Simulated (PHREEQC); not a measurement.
PHREEQC input (ion-association model, phreeqc.dat):

```
SOLUTION 1
  temp 30
  units mmol/kgw
  pH 7 charge
  N(5) 62
  Ca 31
END
```

Output (species under 1e-08 mol/kgw left out):

```
Initial solution 1.

-----------------------------Solution composition------------------------------

	Elements           Molality       Moles

	Ca                3.100e-02   3.100e-02
	N(5)              6.200e-02   6.200e-02

----------------------------Description of solution----------------------------

                                       pH  =   6.873      Charge balance
                                       pe  =   4.000
    Specific Conductance (µS/cm,  30°C)  = 7017
                        Density (g/cm³)  =   0.99938
                               Volume (L)  =   1.00571
                        Activity of water  =   0.998
                 Ionic strength (mol/kgw)  =   9.300e-02
                       Mass of water (kg)  =   1.000e+00
                 Total alkalinity (eq/kg)  =   1.364e-18
                       Temperature (°C)  =  30.00
                  Electrical balance (eq)  =  -8.589e-15
 Percent error, 100*(Cat-|An|)/(Cat+|An|)  =  -0.00
                               Iterations  =   4
                                  Total H  = 1.110124e+02
                                  Total O  = 5.569222e+01

----------------------------Distribution of species----------------------------

                                               Log       Log       Log    mole V
   Species          Molality    Activity  Molality  Activity     Gamma  cm³/mol

   H+              1.621e-07   1.341e-07    -6.790    -6.873    -0.082      0.00
   OH-             1.428e-07   1.093e-07    -6.845    -6.961    -0.116     -3.58
   H2O             5.551e+01   9.984e-01     1.744    -0.001     0.000     18.09
Ca            3.100e-02
   Ca+2            3.100e-02   1.227e-02    -1.509    -1.911    -0.402    -17.39
   CaOH+           1.935e-08   1.516e-08    -7.713    -7.819    -0.106     (0)
N(5)          6.200e-02
   NO3-            6.200e-02   4.697e-02    -1.208    -1.328    -0.121     30.20

------------------------------Saturation indices-------------------------------

  Phase               SI** log IAP   log K(303 K,   1 atm)

  H2(g)           -21.80    -24.92   -3.11  H2
  H2O(g)           -1.38     -0.00    1.38  H2O
  O2(g)           -38.04    -40.96   -2.93  O2

**For a gas, SI = log10(fugacity). Fugacity = pressure * phi / 1 atm.
  For ideal gases, phi = 1.
```

No solid was allowed to form. Rows of some solids may be left out of the saturation table. The pe isn't typed and stays at its default of 4, so the indices of metals, sulfur and redox gases mean little.
